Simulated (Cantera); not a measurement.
Cantera run:

```python
import numpy as np
import cantera as ct

gas_names = """
    C CN CO CO2 C2 CCN CNC C2N2 C2O C3 C3O2 C4 C4N2 C5 N NCO NO NO2 NO3 N2 N2O O O2 O3 Si SiC SiC2 SiN
    SiO SiO2 Si2 Si2C Si2N Si3
""".split()
cond_names = """
    C(gr) Si(cr) Si(L) SiC(b) SiO2(Lqz) SiO2(hqz) SiO2(L) Si2N2O(s) Si3N4(a)
""".split()


# ... load() reads the species with a 1 bar reference pressure and builds the phases ...
atoms = {
    'SiC': {'Si': 1, 'C': 1},
    'CO2': {'C': 1, 'O': 2},
    'N2': {'N': 2},
}
top_T = {'C(gr)': 4500, 'SiC(b)': 3050, 'Si2N2O(s)': 2100, 'Si3N4(a)': 2400}  # K; cautious upper limits of use, not melting points


# ... equilibrate(T, P, feed) seeds the gas with the atoms and calls Mixture.equilibrate('TP', solver="vcs", rtol=1e-11, max_steps=5000) ...
results = []
feed = {'SiC': 1, 'CO2': 0.15, 'N2': 170}  # mol
for P in [0.1, 0.6, 3.6, 22, 130, 770, 4600, 28000, 170000, 1000000]:
    for T in [1423, 1473, 1523, 1573, 1623, 1673, 1723, 1773, 1823, 1873, 1923]:
        mix = equilibrate(T, P, feed)
        results.append((T, P, feed, dict(zip(mix.species_names, mix.species_moles))))

for T, P, feed, n in results:
    print(f"{T:7g} {P:10.4g}  " + (" + ".join(c for c in cond_names if n.get(c, 0) > 1e-12) or "gas only"))
```

Result:

```
   1423        0.1  SiC(b)
   1473        0.1  SiC(b)
   1523        0.1  SiC(b)
   1573        0.1  SiC(b)
   1623        0.1  C(gr) + SiC(b)
   1673        0.1  C(gr) + SiC(b)
   1723        0.1  C(gr)
   1773        0.1  C(gr)
   1823        0.1  C(gr)
   1873        0.1  C(gr)
   1923        0.1  C(gr)
   1423        0.6  SiC(b)
   1473        0.6  SiC(b)
   1523        0.6  SiC(b)
   1573        0.6  SiC(b)
   1623        0.6  SiC(b)
   1673        0.6  C(gr) + SiC(b)
   1723        0.6  C(gr) + SiC(b)
   1773        0.6  C(gr)
   1823        0.6  C(gr)
   1873        0.6  C(gr)
   1923        0.6  C(gr)
   1423        3.6  SiC(b)
   1473        3.6  SiC(b)
   1523        3.6  SiC(b)
   1573        3.6  SiC(b)
   1623        3.6  SiC(b)
   1673        3.6  SiC(b)
   1723        3.6  SiC(b)
   1773        3.6  C(gr) + SiC(b)
   1823        3.6  C(gr) + SiC(b)
   1873        3.6  C(gr)
   1923        3.6  C(gr)
   1423         22  SiC(b) + Si2N2O(s)
   1473         22  SiC(b)
   1523         22  SiC(b)
   1573         22  SiC(b)
   1623         22  SiC(b)
   1673         22  SiC(b)
   1723         22  SiC(b)
   1773         22  SiC(b)
   1823         22  SiC(b)
   1873         22  C(gr) + SiC(b)
   1923         22  C(gr) + SiC(b)
   1423        130  SiC(b) + Si2N2O(s)
   1473        130  SiC(b) + Si2N2O(s)
   1523        130  SiC(b)
   1573        130  SiC(b)
   1623        130  SiC(b)
   1673        130  SiC(b)
   1723        130  SiC(b)
   1773        130  SiC(b)
   1823        130  SiC(b)
   1873        130  SiC(b)
   1923        130  SiC(b)
   1423        770  SiC(b) + Si2N2O(s)
   1473        770  SiC(b) + Si2N2O(s)
   1523        770  SiC(b) + Si2N2O(s)
   1573        770  SiC(b) + Si2N2O(s)
   1623        770  SiC(b)
   1673        770  SiC(b)
   1723        770  SiC(b)
   1773        770  SiC(b)
   1823        770  SiC(b)
   1873        770  SiC(b)
   1923        770  SiC(b)
   1423       4600  C(gr) + Si2N2O(s) + Si3N4(a)
   1473       4600  C(gr) + SiC(b) + Si2N2O(s)
   1523       4600  SiC(b) + Si2N2O(s)
   1573       4600  SiC(b) + Si2N2O(s)
   1623       4600  SiC(b) + Si2N2O(s)
   1673       4600  SiC(b) + Si3N4(a)
   1723       4600  SiC(b) + Si3N4(a)
   1773       4600  SiC(b)
   1823       4600  SiC(b)
   1873       4600  SiC(b)
   1923       4600  SiC(b)
   1423    2.8e+04  C(gr) + Si2N2O(s) + Si3N4(a)
   1473    2.8e+04  C(gr) + Si2N2O(s) + Si3N4(a)
   1523    2.8e+04  C(gr) + Si2N2O(s) + Si3N4(a)
   1573    2.8e+04  C(gr) + Si2N2O(s) + Si3N4(a)
   1623    2.8e+04  SiC(b) + Si2N2O(s)
   1673    2.8e+04  SiC(b) + Si3N4(a)
   1723    2.8e+04  SiC(b) + Si3N4(a)
   1773    2.8e+04  SiC(b) + Si3N4(a)
   1823    2.8e+04  SiC(b) + Si3N4(a)
   1873    2.8e+04  SiC(b) + Si3N4(a)
   1923    2.8e+04  SiC(b)
   1423    1.7e+05  C(gr) + Si2N2O(s) + Si3N4(a)
   1473    1.7e+05  C(gr) + Si2N2O(s) + Si3N4(a)
   1523    1.7e+05  C(gr) + Si2N2O(s) + Si3N4(a)
   1573    1.7e+05  C(gr) + Si2N2O(s) + Si3N4(a)
   1623    1.7e+05  C(gr) + Si2N2O(s) + Si3N4(a)
   1673    1.7e+05  C(gr) + Si2N2O(s) + Si3N4(a)
   1723    1.7e+05  C(gr) + Si3N4(a)
   1773    1.7e+05  SiC(b) + Si3N4(a)
   1823    1.7e+05  SiC(b) + Si3N4(a)
   1873    1.7e+05  SiC(b) + Si3N4(a)
   1923    1.7e+05  SiC(b) + Si3N4(a)
   1423      1e+06  C(gr) + Si2N2O(s) + Si3N4(a)
   1473      1e+06  C(gr) + Si2N2O(s) + Si3N4(a)
   1523      1e+06  C(gr) + Si2N2O(s) + Si3N4(a)
   1573      1e+06  C(gr) + Si2N2O(s) + Si3N4(a)
   1623      1e+06  C(gr) + Si2N2O(s) + Si3N4(a)
   1673      1e+06  C(gr) + Si2N2O(s) + Si3N4(a)
   1723      1e+06  C(gr) + Si2N2O(s) + Si3N4(a)
   1773      1e+06  C(gr) + Si2N2O(s) + Si3N4(a)
   1823      1e+06  C(gr) + Si3N4(a)
   1873      1e+06  C(gr) + Si3N4(a)
   1923      1e+06  C(gr) + Si3N4(a)
```

Cantera equilibrium calculation (NASA polynomials, part measured and part estimated; ideal gas, pure solids and liquids). N2 is the only nitrogen source here; it is nearly inert below about 1500 K, so the nitride shown seldom forms there in practice. Mutual solubility and eutectic melting of coexisting phases are not modelled.
